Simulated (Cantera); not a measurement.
Source: NASA polynomial tables (part measured, part estimated), evaluated in Cantera. Values are per mole of reaction as written; species without (g) are pure solids or liquids, kept so even where they would boil at 1 bar. NbO: taken at fixed stoichiometry.

Task: Between 2125 and 2725 K, where is each reaction favourable under standard conditions?
- NbO + Nb₂O₅ ⇌ 3 NbO₂(g)

Result: 
- NbO + Nb₂O₅ ⇌ 3 NbO₂(g): ΔG° is 515 kJ at 2125 K and 271 kJ at 2725 K; it stays positive (K < 1). ΔH° is 1319 kJ and ΔS° 384 J/K at 2725 K.
